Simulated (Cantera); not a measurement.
Charge: 1 mol C2H6, 0.28 mol O2, 2.5 mol N2, equilibrated at 1.00 bar.

These are equilibrium values from Cantera (NASA tables, ideal gas, pure condensed phases), not measurements of a reactor. Candidate condensed phases: C, C6H6, C7H8, C8H18, H2O; 136 gas species. Kinetics and transport are ignored.

### Question
What share of the C ends up in condensed phases as a function of T (°C), at 1677, 1727, 1777, 1827, 1877, 1927, 1977, 2027, 2077, 2127, 2177?

### Answer
```
T (°C)  C condensed (%)           as
------  ---------------  -----------
1677               70.1  C(graphite)
1727               69.6  C(graphite)
1777               69.1  C(graphite)
1827               68.5  C(graphite)
1877               67.7  C(graphite)
1927               66.9  C(graphite)
1977               65.9  C(graphite)
2027               64.7  C(graphite)
2077               63.5  C(graphite)
2127               62.0  C(graphite)
2177               60.4  C(graphite)
```
